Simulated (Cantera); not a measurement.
Feed: 1 mol TiN, a varied amount of HCl, 12 mol H2, equilibrated at 1548.15 K and 24.0 mbar.

These are equilibrium values from Cantera (NASA tables, ideal gas, pure condensed phases), not measurements of a reactor. Candidate condensed phases: NH4Cl, Ti, TiCl2, TiCl3, TiCl4, TiN; 17 gas species. The tables' values for TiCl2 are old estimates; treat these amounts as uncertain. TiN: taken at fixed stoichiometry. Equilibrium is a limit: real reactors are often held back by kinetics, nucleation or transport.

x: gas mole fraction; n: condensed amount in mol.

| n(HCl) (mol) | x HCl | x H2 | x TiCl3 | x N2 | x TiCl4 | x TiCl2 | n TiN(s) |
|---|---|---|---|---|---|---|---|
| 9.5 | 0.347 | 0.607 | 0.0262 | 0.0154 | ___ | 0.000394 | 0.340 |
| 11 | 0.366 | 0.580 | 0.0306 | 0.0181 | ___ | 0.000424 | 0.170 |
| 12 | 0.377 | 0.563 | 0.0333 | 0.0198 | ___ | 0.000442 | 0.0514 |
| 14 | 0.418 | 0.524 | 0.0317 | 0.0193 | 0.00648 | 0.000367 | 0 |
| 16 | 0.459 | 0.487 | 0.0288 | 0.0179 | 0.00671 | 0.000292 | 0 |
| 18 | 0.495 | 0.455 | 0.0264 | 0.0167 | 0.00684 | 0.000240 | 0 |
| 20 | 0.526 | 0.427 | 0.0242 | 0.0157 | 0.00691 | 0.000201 | 0 |
| 22 | 0.554 | 0.402 | 0.0224 | 0.0148 | 0.00693 | 0.000171 | 0 |
| 25 | 0.590 | 0.369 | 0.0201 | 0.0136 | 0.00689 | 0.000138 | 0 |
| 29 | 0.629 | 0.334 | 0.0176 | 0.0122 | 0.00678 | 0.000108 | 0 |
| 32 | 0.654 | 0.311 | 0.0160 | 0.0114 | 0.00666 | 9.13e-5 | 0 |
| 37 | 0.689 | 0.280 | 0.0140 | 0.0102 | 0.00644 | 7.15e-5 | 0 |
| 41 | 0.713 | 0.259 | 0.0126 | 0.00946 | 0.00625 | 6.01e-5 | 0 |

Task: Some entries are withheld; supply them.

Result: 
- 9.5, x TiCl4: 0.00413
- 11, x TiCl4: 0.00520
- 12, x TiCl4: 0.00591
